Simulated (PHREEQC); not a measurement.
Part of a PHREEQC output (Pitzer model, pitzer.dat) (species under 1e-09 mol/kgw left out):

```
Initial solution 1.

-----------------------------Solution composition------------------------------

	Elements           Molality       Moles

	K                 2.600e-03   2.600e-03
	Si                1.300e-03   1.300e-03

----------------------------Description of solution----------------------------

                                       pH  =  11.101      Charge balance
                                       pe  =   4.000
    Specific Conductance (µS/cm,  25°C)  = 441
                        Density (g/cm³)  =   0.99724
                               Volume (L)  =   1.00302
                        Activity of water  =   1.000
                 Ionic strength (mol/kgw)  =   2.613e-03
                       Mass of water (kg)  =   1.000e+00
                 Total alkalinity (eq/kg)  =   2.600e-03
                       Temperature (°C)  =  25.00
                  Electrical balance (eq)  =   7.344e-13
 Percent error, 100*(Cat-|An|)/(Cat+|An|)  =   0.00
                               Iterations  =  11
                         Gamma iterations  =   3
                      Osmotic coefficient  =   0.98178
                         Density of water  =   0.99704
                                  Total H  = 1.110177e+02
                                  Total O  = 5.551277e+01

----------------------------Distribution of species----------------------------

                                                    MacInnes  MacInnes
                                MacInnes       Log       Log       Log    mole V
   Species          Molality    Activity  Molality  Activity     Gamma  cm³/mol

   OH-             1.350e-03   1.277e-03    -2.870    -2.894    -0.024     -4.09
   H2O             5.551e+01   9.999e-01     1.744    -0.000     0.000     18.07
K             2.600e-03
   K+              2.600e-03   2.457e-03    -2.585    -2.610    -0.025      9.03
Si            1.300e-03
   H3SiO4-         1.225e-03   1.157e-03    -2.912    -2.937    -0.025     27.99
   H4SiO4          6.217e-05   6.218e-05    -4.206    -4.206     0.000     52.08
   H2SiO4-2        1.260e-05   9.927e-06    -4.899    -5.003    -0.104     (0)

------------------------------Saturation indices-------------------------------

  Phase               SI** log IAP   log K(298 K,   1 atm)

  Chalcedony       -0.66     -4.21   -3.55  SiO2
  H2O(g)           -1.50     -0.00    1.50  H2O
  Quartz           -0.23     -4.21   -3.98  SiO2
  SiO2(a)          -1.54     -4.21   -2.66  SiO2

**For a gas, SI = log10(fugacity). Fugacity = pressure * phi / 1 atm.
  For ideal gases, phi = 1.
```

What share of the Si does its main species hold, and what mean charge does dissolved Si carry?

H3SiO4- holds 94 % of the Si; over all its species the charge per Si is -0.96.

This is a speciation only: nothing precipitates in the calculation. Rows of some solids may be left out of the saturation table. The pe isn't typed and stays at its default of 4, so the indices of metals, sulfur and redox gases mean little. The printed conductance leaves out ions that have no diffusion coefficient in the database.
